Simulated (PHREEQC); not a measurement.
PHREEQC input (ion-association model, wateq4f.dat):

```
SOLUTION 1
  temp 10
  units mol/kgw
  pH 7 charge
  S(6) 0.0217
  Ni 0.02
  B 0.0028
  Cl 0.0033
  Na 0.0034
END
```

Output (species under 1e-10 mol/kgw left out):

```
Initial solution 1.

-----------------------------Solution composition------------------------------

	Elements           Molality       Moles

	B                 2.800e-03   2.800e-03
	Cl                3.300e-03   3.300e-03
	Na                3.400e-03   3.400e-03
	Ni                2.000e-02   2.000e-02
	S(6)              2.170e-02   2.170e-02

----------------------------Description of solution----------------------------

                                       pH  =   2.721      Charge balance
                                       pe  =   4.000
                        Activity of water  =   0.999
                 Ionic strength (mol/kgw)  =   6.064e-02
                       Mass of water (kg)  =   1.000e+00
                 Total alkalinity (eq/kg)  =  -3.300e-03
                       Temperature (°C)  =  10.00
                  Electrical balance (eq)  =  -5.204e-17
 Percent error, 100*(Cat-|An|)/(Cat+|An|)  =  -0.00
                               Iterations  =   8
                                  Total H  = 1.110241e+02
                                  Total O  = 5.560142e+01

----------------------------Distribution of species----------------------------

                                               Log       Log       Log    mole V
   Species          Molality    Activity  Molality  Activity     Gamma  cm³/mol

   H+              2.242e-03   1.903e-03    -2.649    -2.721    -0.071      0.00
   H2O             5.551e+01   9.992e-01     1.744    -0.000     0.000     18.02
B             2.800e-03
   H3BO3           2.800e-03   2.839e-03    -2.553    -2.547     0.006     (0)
   H2BO3-          8.141e-10   6.435e-10    -9.089    -9.191    -0.102     (0)
Cl            3.300e-03
   Cl-             3.251e-03   2.614e-03    -2.488    -2.583    -0.095     (0)
   NiCl+           4.822e-05   3.925e-05    -4.317    -4.406    -0.089     (0)
   NiCl2           3.673e-07   3.725e-07    -6.435    -6.429     0.006     (0)
Na            3.400e-03
   Na+             3.306e-03   2.698e-03    -2.481    -2.569    -0.088     (0)
   NaSO4-          9.400e-05   7.720e-05    -4.027    -4.112    -0.086     (0)
Ni            2.000e-02
   Ni+2            1.361e-02   5.979e-03    -1.866    -2.223    -0.357     (0)
   NiSO4           6.333e-03   6.422e-03    -2.198    -2.192     0.006     (0)
   NiCl+           4.822e-05   3.925e-05    -4.317    -4.406    -0.089     (0)
   Ni(SO4)2-2      5.676e-06   2.493e-06    -5.246    -5.603    -0.357     (0)
   NiCl2           3.673e-07   3.725e-07    -6.435    -6.429     0.006     (0)
   NiOH+           1.753e-10   1.428e-10    -9.756    -9.845    -0.089     (0)
S(6)          2.170e-02
   SO4-2           1.420e-02   6.310e-03    -1.848    -2.200    -0.352     (0)
   NiSO4           6.333e-03   6.422e-03    -2.198    -2.192     0.006     (0)
   HSO4-           1.058e-03   8.599e-04    -2.975    -3.066    -0.090     (0)
   NaSO4-          9.400e-05   7.720e-05    -4.027    -4.112    -0.086     (0)
   Ni(SO4)2-2      5.676e-06   2.493e-06    -5.246    -5.603    -0.357     (0)

------------------------------Saturation indices-------------------------------

  Phase               SI** log IAP   log K(283 K,   1 atm)

  Bunsenite       -10.16      3.22   13.38  NiO
  H2(g)           -13.44    -16.52   -3.08  H2
  H2O(g)           -1.92     -0.00    1.92  H2O
  Halite           -6.70     -5.15    1.55  NaCl
  Mirabilite       -5.49     -7.34   -1.85  Na2SO4:10H2O
  Morenosite       -1.95     -4.43   -2.47  NiSO4:7H2O
  Ni(OH)2          -6.40      3.22    9.62  Ni(OH)2
  Ni4(OH)6SO4     -26.77      5.23   32.00  Ni4(OH)6SO4
  O2(g)           -61.67    -64.43   -2.77  O2
  Retgersite       -2.34     -4.43   -2.08  NiSO4:6H2O
  Thenardite       -7.18     -7.34   -0.16  Na2SO4

**For a gas, SI = log10(fugacity). Fugacity = pressure * phi / 1 atm.
  For ideal gases, phi = 1.
```

No solid was allowed to form. Constants without temperature data keep their 25 °C values here. Rows of some solids may be left out of the saturation table. The pe isn't typed and stays at its default of 4, so the indices of metals, sulfur and redox gases mean little. Solids whose constants lack an enthalpy keep their 25 °C log K in the table.
